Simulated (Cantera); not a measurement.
A Cantera script and what it prints.

```python
import numpy as np
import cantera as ct

gas_names = """
    N NO NO2 NO3 N2 N2O O O2 O3 Si SiN SiO SiO2 Si2 Si2N Si3
""".split()
cond_names = """
    Si(cr) Si(L) SiO2(Lqz) SiO2(hqz) SiO2(L) Si2N2O(s) Si3N4(a)
""".split()


# ... load() reads the species with a 1 bar reference pressure and builds the phases ...
atoms = {
    'Si3N4': {'Si': 3, 'N': 4},
    'O2': {'O': 2},
    'N2': {'N': 2},
    'N2O': {'N': 2, 'O': 1},
}
top_T = {'Si2N2O(s)': 2100, 'Si3N4(a)': 2400}  # K; cautious upper limits of use, not melting points


# ... equilibrate(T, P, feed) seeds the gas with the atoms and calls Mixture.equilibrate('TP', solver="vcs", rtol=1e-11, max_steps=5000) ...
results = []
P = 13332.2  # Pa
for T in [1150, 1250, 1350, 1450, 1550, 1650, 1750, 1850, 1950]:
    for m in [0.041, 0.06, 0.088, 0.13, 0.19, 0.27, 0.4, 0.58, 0.85, 1.2, 1.8, 2.6]:
        feed = {'Si3N4': 1, 'O2': 0.22, 'N2': 360, 'N2O': m}  # mol
        mix = equilibrate(T, P, feed)
        results.append((T, P, feed, dict(zip(mix.species_names, mix.species_moles))))

for T, P, feed, n in results:
    print(f"{T:7g} {feed['N2O']:10.4g}  " + (" + ".join(c for c in cond_names if n.get(c, 0) > 1e-12) or "gas only"))
```

Output:

```
   1150      0.041  Si2N2O(s) + Si3N4(a)
   1150       0.06  Si2N2O(s) + Si3N4(a)
   1150      0.088  Si2N2O(s) + Si3N4(a)
   1150       0.13  Si2N2O(s) + Si3N4(a)
   1150       0.19  Si2N2O(s) + Si3N4(a)
   1150       0.27  Si2N2O(s) + Si3N4(a)
   1150        0.4  Si2N2O(s) + Si3N4(a)
   1150       0.58  Si2N2O(s) + Si3N4(a)
   1150       0.85  Si2N2O(s) + Si3N4(a)
   1150        1.2  SiO2(hqz) + Si2N2O(s)
   1150        1.8  SiO2(hqz) + Si2N2O(s)
   1150        2.6  SiO2(hqz) + Si2N2O(s)
   1250      0.041  Si2N2O(s) + Si3N4(a)
   1250       0.06  Si2N2O(s) + Si3N4(a)
   1250      0.088  Si2N2O(s) + Si3N4(a)
   1250       0.13  Si2N2O(s) + Si3N4(a)
   1250       0.19  Si2N2O(s) + Si3N4(a)
   1250       0.27  Si2N2O(s) + Si3N4(a)
   1250        0.4  Si2N2O(s) + Si3N4(a)
   1250       0.58  Si2N2O(s) + Si3N4(a)
   1250       0.85  Si2N2O(s) + Si3N4(a)
   1250        1.2  SiO2(hqz) + Si2N2O(s)
   1250        1.8  SiO2(hqz) + Si2N2O(s)
   1250        2.6  SiO2(hqz) + Si2N2O(s)
   1350      0.041  Si2N2O(s) + Si3N4(a)
   1350       0.06  Si2N2O(s) + Si3N4(a)
   1350      0.088  Si2N2O(s) + Si3N4(a)
   1350       0.13  Si2N2O(s) + Si3N4(a)
   1350       0.19  Si2N2O(s) + Si3N4(a)
   1350       0.27  Si2N2O(s) + Si3N4(a)
   1350        0.4  Si2N2O(s) + Si3N4(a)
   1350       0.58  Si2N2O(s) + Si3N4(a)
   1350       0.85  Si2N2O(s) + Si3N4(a)
   1350        1.2  SiO2(hqz) + Si2N2O(s)
   1350        1.8  SiO2(hqz) + Si2N2O(s)
   1350        2.6  SiO2(hqz) + Si2N2O(s)
   1450      0.041  Si2N2O(s) + Si3N4(a)
   1450       0.06  Si2N2O(s) + Si3N4(a)
   1450      0.088  Si2N2O(s) + Si3N4(a)
   1450       0.13  Si2N2O(s) + Si3N4(a)
   1450       0.19  Si2N2O(s) + Si3N4(a)
   1450       0.27  Si2N2O(s) + Si3N4(a)
   1450        0.4  Si2N2O(s) + Si3N4(a)
   1450       0.58  Si2N2O(s) + Si3N4(a)
   1450       0.85  Si2N2O(s) + Si3N4(a)
   1450        1.2  SiO2(hqz) + Si2N2O(s)
   1450        1.8  SiO2(hqz) + Si2N2O(s)
   1450        2.6  SiO2(hqz) + Si2N2O(s)
   1550      0.041  Si2N2O(s) + Si3N4(a)
   1550       0.06  Si2N2O(s) + Si3N4(a)
   1550      0.088  Si2N2O(s) + Si3N4(a)
   1550       0.13  Si2N2O(s) + Si3N4(a)
   1550       0.19  Si2N2O(s) + Si3N4(a)
   1550       0.27  Si2N2O(s) + Si3N4(a)
   1550        0.4  Si2N2O(s) + Si3N4(a)
   1550       0.58  Si2N2O(s) + Si3N4(a)
   1550       0.85  Si2N2O(s) + Si3N4(a)
   1550        1.2  SiO2(hqz) + Si2N2O(s)
   1550        1.8  SiO2(hqz) + Si2N2O(s)
   1550        2.6  SiO2(hqz) + Si2N2O(s)
   1650      0.041  Si2N2O(s) + Si3N4(a)
   1650       0.06  Si2N2O(s) + Si3N4(a)
   1650      0.088  Si2N2O(s) + Si3N4(a)
   1650       0.13  Si2N2O(s) + Si3N4(a)
   1650       0.19  Si2N2O(s) + Si3N4(a)
   1650       0.27  Si2N2O(s) + Si3N4(a)
   1650        0.4  Si2N2O(s) + Si3N4(a)
   1650       0.58  Si2N2O(s) + Si3N4(a)
   1650       0.85  Si2N2O(s) + Si3N4(a)
   1650        1.2  Si2N2O(s)
   1650        1.8  SiO2(hqz) + Si2N2O(s)
   1650        2.6  SiO2(hqz) + Si2N2O(s)
   1750      0.041  Si2N2O(s) + Si3N4(a)
   1750       0.06  Si2N2O(s) + Si3N4(a)
   1750      0.088  Si2N2O(s) + Si3N4(a)
   1750       0.13  Si2N2O(s) + Si3N4(a)
   1750       0.19  Si2N2O(s) + Si3N4(a)
   1750       0.27  Si2N2O(s) + Si3N4(a)
   1750        0.4  Si2N2O(s) + Si3N4(a)
   1750       0.58  Si2N2O(s) + Si3N4(a)
   1750       0.85  Si2N2O(s) + Si3N4(a)
   1750        1.2  Si2N2O(s)
   1750        1.8  Si2N2O(s)
   1750        2.6  SiO2(L)
   1850      0.041  Si3N4(a)
   1850       0.06  Si3N4(a)
   1850      0.088  Si3N4(a)
   1850       0.13  Si3N4(a)
   1850       0.19  Si3N4(a)
   1850       0.27  Si3N4(a)
   1850        0.4  Si3N4(a)
   1850       0.58  Si2N2O(s) + Si3N4(a)
   1850       0.85  Si2N2O(s) + Si3N4(a)
   1850        1.2  Si2N2O(s) + Si3N4(a)
   1850        1.8  Si2N2O(s)
   1850        2.6  SiO2(L)
   1950      0.041  Si3N4(a)
   1950       0.06  Si3N4(a)
   1950      0.088  Si3N4(a)
   1950       0.13  Si3N4(a)
   1950       0.19  Si3N4(a)
   1950       0.27  Si3N4(a)
   1950        0.4  Si3N4(a)
   1950       0.58  Si3N4(a)
   1950       0.85  Si3N4(a)
   1950        1.2  Si3N4(a)
   1950        1.8  Si3N4(a)
   1950        2.6  SiO2(L)
```

Method: chemical equilibrium by Gibbs-energy minimisation in Cantera with the NASA 1993 tables (ideal gas, pure condensed phases). Mutual solubility and eutectic melting of coexisting phases are not modelled. The tables hold silica as quartz up to 1696 K and as liquid above; real silica turns to tridymite and cristobalite and melts near 1996 K.
